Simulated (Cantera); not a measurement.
Equilibrium for silicon carbide growth: (CH3)2SiCl2 + CH4 + H2

Charge: 1 mol (CH3)2SiCl2, a varied amount of CH4, 950 mol H2, equilibrated at 13.3 mbar.

Equilibrium computed with Cantera from the NASA thermochemical tables; the gas is ideal and each condensed phase is pure. Candidate condensed phases: C, C6H6, C7H8, C8H18, Si, SiC; 109 gas species. The feed counts by its element totals alone. The tables' values for SiCl3 are old estimates. The numbers say what is thermodynamically allowed, not how fast it happens.

Q: Map the stable condensed phases over T = 1573, 1648, 1723, 1798, 1873, 1948, 2023, 2098, 2173 K and n(CH4) in mol = 0.11, 0.15, 0.2, 0.27, 0.36, 0.48, 0.64, 0.86.

A: 
```
T in K \ n(CH4) in mol
         0.11 0.15  0.2 0.27 0.36 0.48 0.64 0.86
   2173     A    A    A    A    A    A    A    A
   2098     A    A    A    A    B    B    B    B
   2023     B    B    B    B    B    C    C    C
   1948     C    C    C    C    C    C    C    C
   1873     C    C    C    C    C    C    C    C
   1798     C    C    C    C    C    C    C    C
   1723     C    C    C    C    C    C    C    C
   1648     C    C    C    C    C    C    C    C
   1573     C    C    C    C    C    C    C    C
```
A: gas only; B: SiC; C: C + SiC.
